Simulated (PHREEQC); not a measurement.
Predominance of As at 25 °C: total As 0.0002 mol/kgw, C(4) 0.00091, in an inert sodium salt; pH is set by adding NaOH or an inert acid, and the ionic strength runs from 0.10 to 0.25 mol/kgw over the map. No CO2 enters from the air. The second axis is pe, inside the stability field of water, with full redox equilibrium; C(-4) is shut off. The run lets Arsenolite, As_native precipitate or redissolve, and no other solid.  Each point names the form that holds most of the As.

All values are PHREEQC results (ion-association model, wateq4f.dat), not measurements.

### Question
Which form predominates at each of these points? (1) pH 10, pe 2 (Eh 0.12 V); (2) pH 1, pe 7 (Eh 0.41 V); (3) pH 4, pe 12 (Eh 0.71 V); (4) pH 1, pe 17 (Eh 1.01 V); (5) pH 13, pe -2 (Eh -0.12 V); (6) pH 3, pe 4 (Eh 0.24 V); (7) pH 1, pe 0 (Eh 0.00 V).

### Answer
(1) HAsO4-2; (2) H3AsO3 (aq); (3) H2AsO4-; (4) H3AsO4 (aq); (5) AsO4-3; (6) H3AsO3 (aq); (7) As_native (solid).

Phases and species missing from the database can't appear, and slow reactions may keep a real system off this map.
